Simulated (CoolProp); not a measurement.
The fluid at 298.15 K and 0.443 MPa is compressed adiabatically to 2.73 MPa with isentropic efficiency 0.9. The same conditions are run with several fluids, on thermodynamics alone (safety and materials aside).

Computed with CoolProp (reference Helmholtz-energy equation of state of each fluid (hydrogen chloride: Thol 2018; C2F6 (R116): Lemmon 2006; sulfur hexafluoride: Guder 2009; R1123: Akasaka 2020)).

Task: Rank hydrogen chloride, C2F6 (R116), sulfur hexafluoride, R1123 by work (kJ/kg), highest first.

Result: hydrogen chloride (175), R1123 (62.5), C2F6 (R116) (35.5), sulfur hexafluoride (33.4)

| fluid | final temperature (K) | final density (kg/m³) |
|---|---|---|
| hydrogen chloride | 524.0 | 23.4 |
| C2F6 (R116) | 355.0 | 152 |
| sulfur hexafluoride | 359.9 | 162 |
| R1123 | 382.7 | 81.4 |
